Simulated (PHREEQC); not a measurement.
Part of a PHREEQC output (ion-association model, phreeqc.dat) (species under 1e-09 mol/kgw left out):

```
Initial solution 1.

-----------------------------Solution composition------------------------------

	Elements           Molality       Moles

	Ca                2.775e-03   2.775e-03
	Cl                2.755e-03   2.755e-03
	K                 2.947e-04   2.947e-04
	Mg                6.347e-03   6.347e-03
	Na                1.137e-02   1.137e-02
	S(6)              1.356e-02   1.356e-02
	Sr                7.650e-05   7.650e-05

----------------------------Description of solution----------------------------

                                       pH  =   3.760
                                       pe  =   9.000
    Specific Conductance (µS/cm,  35°C)  = 3031
                        Density (g/cm³)  =   0.99585
                               Volume (L)  =   1.00613
                        Activity of water  =   0.999
                 Ionic strength (mol/kgw)  =   3.788e-02
                       Mass of water (kg)  =   1.000e+00
                 Total alkalinity (eq/kg)  =  -3.229e-04
                       Temperature (°C)  =  35.00
                  Electrical balance (eq)  =   5.151e-04
 Percent error, 100*(Cat-|An|)/(Cat+|An|)  =   1.14
                               Iterations  =   5
                                  Total H  = 1.110128e+02
                                  Total O  = 5.556045e+01

----------------------------Distribution of species----------------------------

                                               Log       Log       Log    mole V
   Species          Molality    Activity  Molality  Activity     Gamma  cm³/mol

   H+              2.014e-04   1.738e-04    -3.696    -3.760    -0.064      0.00
   H2O             5.551e+01   9.994e-01     1.744    -0.000     0.000     18.12
Ca            2.775e-03
   Ca+2            1.913e-03   9.595e-04    -2.718    -3.018    -0.300    -17.60
   CaSO4           8.604e-04   8.679e-04    -3.065    -3.062     0.004      7.83
   CaHSO4+         1.386e-06   1.157e-06    -5.858    -5.937    -0.079     (0)
Cl            2.755e-03
   Cl-             2.755e-03   2.285e-03    -2.560    -2.641    -0.081     18.42
K             2.947e-04
   K+              2.837e-04   2.349e-04    -3.547    -3.629    -0.082      9.43
   KSO4-           1.099e-05   9.244e-06    -4.959    -5.034    -0.075     34.45
Mg            6.347e-03
   Mg+2            3.687e-03   1.886e-03    -2.433    -2.724    -0.291    -21.71
   MgSO4           2.660e-03   2.683e-03    -2.575    -2.571     0.004      6.17
Na            1.137e-02
   Na+             1.110e-02   9.295e-03    -1.955    -2.032    -0.077     -0.80
   NaSO4-          2.785e-04   2.343e-04    -3.555    -3.630    -0.075     14.80
S(6)          1.356e-02
   SO4-2           9.601e-03   4.730e-03    -2.018    -2.325    -0.307     16.16
   MgSO4           2.660e-03   2.683e-03    -2.575    -2.571     0.004      6.17
   CaSO4           8.604e-04   8.679e-04    -3.065    -3.062     0.004      7.83
   NaSO4-          2.785e-04   2.343e-04    -3.555    -3.630    -0.075     14.80
   HSO4-           1.202e-04   1.003e-04    -3.920    -3.999    -0.079     40.98
   SrSO4           2.606e-05   2.628e-05    -4.584    -4.580     0.004     24.56
   KSO4-           1.099e-05   9.244e-06    -4.959    -5.034    -0.075     34.45
   CaHSO4+         1.386e-06   1.157e-06    -5.858    -5.937    -0.079     (0)
Sr            7.650e-05
   Sr+2            5.045e-05   2.543e-05    -4.297    -4.595    -0.298    -17.54
   SrSO4           2.606e-05   2.628e-05    -4.584    -4.580     0.004     24.56

------------------------------Saturation indices-------------------------------

  Phase               SI** log IAP   log K(308 K,   1 atm)

  Celestite        -0.21     -6.92   -6.71  SrSO4
  Gypsum           -0.75     -5.34   -4.59  CaSO4:2H2O
  H2(g)           -25.59    -28.71   -3.12  H2
  H2O(g)           -1.26     -0.00    1.26  H2O
  Halite           -6.25     -4.67    1.58  NaCl
  O2(g)           -28.88    -31.83   -2.96  O2
  Sylvite          -7.22     -6.27    0.95  KCl

**For a gas, SI = log10(fugacity). Fugacity = pressure * phi / 1 atm.
  For ideal gases, phi = 1.
```

### Question
What share of the Ca does its main species hold, and what mean charge does dissolved Ca carry?

### Answer
Ca+2 holds 69 % of the Ca; over all its species the charge per Ca is 1.38.

This is a speciation only: nothing precipitates in the calculation. Rows of some solids may be left out of the saturation table. Solids whose constants lack an enthalpy keep their 25 °C log K in the table.
